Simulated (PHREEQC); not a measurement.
Part of a PHREEQC output (ion-association model, phreeqc.dat) (species under 1e-09 mol/kgw left out):

```
Initial solution 1.

-----------------------------Solution composition------------------------------

	Elements           Molality       Moles

	C(4)              1.600e-03   1.600e-03
	K                 1.600e-03   1.600e-03
	N(-3)             4.800e-02   4.800e-02

----------------------------Description of solution----------------------------

                                       pH  =  10.702      Charge balance
                                       pe  =   4.000
    Specific Conductance (µS/cm,  25°C)  = 510
                        Density (g/cm³)  =   0.99686
                               Volume (L)  =   1.00414
                        Activity of water  =   0.999
                 Ionic strength (mol/kgw)  =   4.531e-03
                       Mass of water (kg)  =   1.000e+00
                 Total alkalinity (eq/kg)  =   4.960e-02
                       Total CO2 (mol/kg)  =   1.600e-03
                       Temperature (°C)  =  25.00
                  Electrical balance (eq)  =   1.137e-14
 Percent error, 100*(Cat-|An|)/(Cat+|An|)  =   0.00
                               Iterations  =   8
                                  Total H  = 1.111591e+02
                                  Total O  = 5.551156e+01

----------------------------Distribution of species----------------------------

                                               Log       Log       Log    mole V
   Species          Molality    Activity  Molality  Activity     Gamma  cm³/mol

   OH-             5.479e-04   5.092e-04    -3.261    -3.293    -0.032     -4.07
   H2O             5.551e+01   9.991e-01     1.744    -0.000     0.000     18.07
C(4)          1.600e-03
   CO3-2           1.192e-03   8.984e-04    -2.924    -3.047    -0.123     -5.14
   HCO3-           4.083e-04   3.805e-04    -3.389    -3.420    -0.031     24.73
   CO2             1.699e-08   1.701e-08    -7.770    -7.769     0.000     34.43
K             1.600e-03
   K+              1.600e-03   1.487e-03    -2.796    -2.828    -0.032      9.04
N(-3)         4.800e-02
   NH3             4.626e-02   4.631e-02    -1.335    -1.334     0.000     24.42
   NH4+            1.740e-03   1.614e-03    -2.760    -2.792    -0.033     17.99

------------------------------Saturation indices-------------------------------

  Phase               SI** log IAP   log K(298 K,   1 atm)

  CO2(g)           -6.30     -7.77   -1.47  CO2
  H2(g)           -29.45    -32.55   -3.10  H2
  H2O(g)           -1.50     -0.00    1.50  H2O
  NH3(g)           -3.13     -1.33    1.80  NH3
  O2(g)           -24.38    -27.27   -2.89  O2

**For a gas, SI = log10(fugacity). Fugacity = pressure * phi / 1 atm.
  For ideal gases, phi = 1.
```

### Question
What share of the N does its main species hold, and what mean charge does dissolved N carry?

### Answer
NH3 holds 96 % of the N; over all its species the charge per N is 0.04.

This is a speciation only: nothing precipitates in the calculation. Complexes and solids missing from the database can't appear. Rows of some solids may be left out of the saturation table. The pe isn't typed and stays at its default of 4, so the indices of metals, sulfur and redox gases mean little.
